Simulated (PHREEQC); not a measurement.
Make-up at 25 °C: 2.1 mol/kgw NaBr, 0.022 mol/kgw Na2B4O7 and 0.51 mol/kgw KBr. Closed to the air; pH follows from the charge balance.

The numbers come from PHREEQC with the Pitzer model, pitzer.dat.

Each row changes one thing in this solution. No solid was allowed to form.

| case | pH | B(OH)4- (mol/kgw) | B(OH)3 (mol/kgw) | B4O5(OH)4-2 (mol/kgw) | SI of Borax (Na2(B4O5(OH)4):8H2O) | SI of Boric_acid,s (B(OH)3) |
|---|---|---|---|---|---|---|
| as made | 9.05 | 0.0343 | 0.0322 | 0.00373 | -0.97 | -1.71 |
| Na2B4O7 from 0.022 to 0.0022 mol/kgw | 9.02 | 0.00437 | 0.00441 | 1.13e-6 | -4.48 | -2.56 |
| diluted 100-fold with water | 9.14 | 0.000424 | 0.000456 | ___ | -11.04 | -3.31 |
| diluted 2-fold with water | 9.01 | 0.0208 | 0.0202 | 0.000320 | -2.01 | -1.79 |
| NaBr replaced by NaOH at the same molality | 14.24 | 0.0880 | 6.75e-7 | 1.07e-11 | -9.54 | -6.38 |
| NaBr replaced by NaCl at the same molality | 8.75 | 0.0353 | 0.0329 | 0.00308 | -0.93 | ___ |
| diluted 10-fold with water | 9.06 | 0.00438 | 0.00441 | 2.57e-7 | -5.48 | -2.35 |
| KBr left out | 8.98 | 0.0345 | 0.0321 | 0.00347 | -0.85 | -1.64 |

Task: Fill in the missing entries.

Result: 
- diluted 100-fold with water, B4O5(OH)4-2 (mol/kgw): 1.23e-11
- NaBr replaced by NaCl at the same molality, SI of Boric_acid,s (B(OH)3): -1.53

In brines, pH and single-ion activities rest on the MacInnes convention.
